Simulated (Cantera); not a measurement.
A freely propagating, adiabatic, planar premixed flame of C2H4 : O2 : N2 = 1 : 2.14 : 8.14 (molar parts), unburnt at 300 K and 1.18 atm; mixture-averaged transport, grid criteria slope 0.08 and curve 0.16, no radiation.

Model: GRI-Mech 3.0 (53 species, 325 reactions), integrated in Cantera. GRI-Mech 3.0 was tuned for natural gas; its chemistry of ethylene as a main component is partial and can be far from experiment. Burning velocities carry a grid error of a few per cent, more on coarse grids.

Task: How do the results move with these cheaper or finer settings: unity-Lewis-number transport; multicomponent transport; multicomponent+Soret transport; grid criteria slope 0.5, curve 1; grid criteria slope 0.25, curve 0.5; grid criteria slope 0.03, curve 0.06?

Result: 
```csv
setting,laminar burning velocity,thermal thickness,peak x(H),peak x(H2O2),grid points
as above,79.4 cm/s,0.209 mm,0.0124,0.000162,153
unity-Lewis-number transport,55.2 cm/s,0.250 mm,0.0153,0.000170,153
multicomponent transport,79.2 cm/s,0.212 mm,0.0124,0.000164,153
multicomponent+Soret transport,78.8 cm/s,0.209 mm,0.0127,0.000179,154
"grid criteria slope 0.5, curve 1",82.2 cm/s,0.251 mm,0.0125,0.000218,35
"grid criteria slope 0.25, curve 0.5",79.4 cm/s,0.221 mm,0.0125,0.000182,62
"grid criteria slope 0.03, curve 0.06",79.0 cm/s,0.205 mm,0.0124,0.000157,383
```
The base run took roughly 6 core-seconds.
Unity Lewis numbers drop preferential diffusion, which matters most where H2 and H carry the flame; Soret adds thermal diffusion.
